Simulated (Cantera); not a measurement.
Charge: 1 mol SF₆, 0.015 mol SO₂, 0.6 mol N₂, equilibrated at 1375 K and 13.3 mbar.

Cantera equilibrium calculation (NASA polynomials, part measured and part estimated; ideal gas, pure solids and liquids). Candidate condensed phases: S; 35 gas species. The tables' values for SOF₂, SF₅, SF₃ are old estimates; treat these amounts as uncertain. Equilibrium is a limit: real reactors are often held back by kinetics, nucleation or transport.

What is the equilibrium state?


```
Quantity                            Result
-------------------------------  ---------
x(SF₆)                               0.428
x(N₂)                                0.310
x(F)                                 0.164
x(SF₄)                              0.0869
x(SO₂F₂)                           0.00592
x(SOF₂)                            0.00313
x(SF₅)                            0.000469
x(O₂)                             0.000262
x(SF₃)                            0.000243
gas amount                       1.934 mol
log10 activity of S(l) (absent)     -12.87
```
